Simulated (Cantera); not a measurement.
Cantera run:

```python
import numpy as np
import cantera as ct

gas_names = [...]  # 58 gases of nasa_gas.yaml made of F, H, N, O, Si
cond_names = """
    H2O(s) H2O(L) Si(cr) Si(L) SiO2(Lqz) SiO2(hqz) SiO2(L) Si2N2O(s) Si3N4(a)
""".split()


# ... load() reads the species with a 1 bar reference pressure and builds the phases ...
atoms = {
    'SiF4': {'Si': 1, 'F': 4},
    'H2O': {'H': 2, 'O': 1},
    'N2': {'N': 2},
}
top_T = {'Si2N2O(s)': 2100, 'Si3N4(a)': 2400}  # K; cautious upper limits of use, not melting points


# ... equilibrate(T, P, feed) seeds the gas with the atoms and calls Mixture.equilibrate('TP', solver="vcs", rtol=1e-11, max_steps=5000) ...
results = []
P = 14  # Pa
for T in [1673, 1698, 1723, 1748, 1773, 1798, 1823, 1848, 1873, 1898, 1923]:
    for m in [0.25, 0.45, 0.65, 0.85, 1, 1.2, 1.4, 1.6, 1.8, 2, 2.2, 2.4, 2.6]:
        feed = {'SiF4': 1, 'H2O': m, 'N2': 11}  # mol
        mix = equilibrate(T, P, feed)
        results.append((T, P, feed, dict(zip(mix.species_names, mix.species_moles))))

for T, P, feed, n in results:
    print(f"{T:7g} {feed['H2O']:10.4g}  " + (" + ".join(c for c in cond_names if n.get(c, 0) > 1e-12) or "gas only"))
```

Output:

```
   1673       0.25  SiO2(hqz)
   1673       0.45  SiO2(hqz)
   1673       0.65  SiO2(hqz)
   1673       0.85  SiO2(hqz)
   1673          1  SiO2(hqz)
   1673        1.2  SiO2(hqz)
   1673        1.4  SiO2(hqz)
   1673        1.6  SiO2(hqz)
   1673        1.8  SiO2(hqz)
   1673          2  SiO2(hqz)
   1673        2.2  SiO2(hqz)
   1673        2.4  SiO2(hqz)
   1673        2.6  SiO2(hqz)
   1698       0.25  SiO2(L)
   1698       0.45  SiO2(L)
   1698       0.65  SiO2(L)
   1698       0.85  SiO2(L)
   1698          1  SiO2(L)
   1698        1.2  SiO2(L)
   1698        1.4  SiO2(L)
   1698        1.6  SiO2(L)
   1698        1.8  SiO2(L)
   1698          2  SiO2(L)
   1698        2.2  SiO2(L)
   1698        2.4  SiO2(L)
   1698        2.6  SiO2(L)
   1723       0.25  SiO2(L)
   1723       0.45  SiO2(L)
   1723       0.65  SiO2(L)
   1723       0.85  SiO2(L)
   1723          1  SiO2(L)
   1723        1.2  SiO2(L)
   1723        1.4  SiO2(L)
   1723        1.6  SiO2(L)
   1723        1.8  SiO2(L)
   1723          2  SiO2(L)
   1723        2.2  SiO2(L)
   1723        2.4  SiO2(L)
   1723        2.6  SiO2(L)
   1748       0.25  SiO2(L)
   1748       0.45  SiO2(L)
   1748       0.65  SiO2(L)
   1748       0.85  SiO2(L)
   1748          1  SiO2(L)
   1748        1.2  SiO2(L)
   1748        1.4  SiO2(L)
   1748        1.6  SiO2(L)
   1748        1.8  SiO2(L)
   1748          2  SiO2(L)
   1748        2.2  SiO2(L)
   1748        2.4  SiO2(L)
   1748        2.6  SiO2(L)
   1773       0.25  SiO2(L)
   1773       0.45  SiO2(L)
   1773       0.65  SiO2(L)
   1773       0.85  SiO2(L)
   1773          1  SiO2(L)
   1773        1.2  SiO2(L)
   1773        1.4  SiO2(L)
   1773        1.6  SiO2(L)
   1773        1.8  SiO2(L)
   1773          2  SiO2(L)
   1773        2.2  SiO2(L)
   1773        2.4  SiO2(L)
   1773        2.6  SiO2(L)
   1798       0.25  SiO2(L)
   1798       0.45  SiO2(L)
   1798       0.65  SiO2(L)
   1798       0.85  SiO2(L)
   1798          1  SiO2(L)
   1798        1.2  SiO2(L)
   1798        1.4  SiO2(L)
   1798        1.6  SiO2(L)
   1798        1.8  SiO2(L)
   1798          2  SiO2(L)
   1798        2.2  SiO2(L)
   1798        2.4  SiO2(L)
   1798        2.6  SiO2(L)
   1823       0.25  SiO2(L)
   1823       0.45  SiO2(L)
   1823       0.65  SiO2(L)
   1823       0.85  SiO2(L)
   1823          1  SiO2(L)
   1823        1.2  SiO2(L)
   1823        1.4  SiO2(L)
   1823        1.6  SiO2(L)
   1823        1.8  SiO2(L)
   1823          2  SiO2(L)
   1823        2.2  SiO2(L)
   1823        2.4  SiO2(L)
   1823        2.6  SiO2(L)
   1848       0.25  SiO2(L)
   1848       0.45  SiO2(L)
   1848       0.65  SiO2(L)
   1848       0.85  SiO2(L)
   1848          1  SiO2(L)
   1848        1.2  SiO2(L)
   1848        1.4  SiO2(L)
   1848        1.6  SiO2(L)
   1848        1.8  SiO2(L)
   1848          2  SiO2(L)
   1848        2.2  SiO2(L)
   1848        2.4  SiO2(L)
   1848        2.6  SiO2(L)
   1873       0.25  SiO2(L)
   1873       0.45  SiO2(L)
   1873       0.65  SiO2(L)
   1873       0.85  SiO2(L)
   1873          1  SiO2(L)
   1873        1.2  SiO2(L)
   1873        1.4  SiO2(L)
   1873        1.6  SiO2(L)
   1873        1.8  SiO2(L)
   1873          2  SiO2(L)
   1873        2.2  SiO2(L)
   1873        2.4  SiO2(L)
   1873        2.6  SiO2(L)
   1898       0.25  gas only
   1898       0.45  SiO2(L)
   1898       0.65  SiO2(L)
   1898       0.85  SiO2(L)
   1898          1  SiO2(L)
   1898        1.2  SiO2(L)
   1898        1.4  SiO2(L)
   1898        1.6  SiO2(L)
   1898        1.8  SiO2(L)
   1898          2  SiO2(L)
   1898        2.2  SiO2(L)
   1898        2.4  SiO2(L)
   1898        2.6  SiO2(L)
   1923       0.25  gas only
   1923       0.45  gas only
   1923       0.65  SiO2(L)
   1923       0.85  SiO2(L)
   1923          1  SiO2(L)
   1923        1.2  SiO2(L)
   1923        1.4  SiO2(L)
   1923        1.6  SiO2(L)
   1923        1.8  SiO2(L)
   1923          2  SiO2(L)
   1923        2.2  SiO2(L)
   1923        2.4  SiO2(L)
   1923        2.6  SiO2(L)
```

Cantera equilibrium calculation (NASA polynomials, part measured and part estimated; ideal gas, pure solids and liquids). The tables' values for SiF2, SiF3 are old estimates. The tables hold silica as quartz up to 1696 K and as liquid above; real silica turns to tridymite and cristobalite and melts near 1996 K.
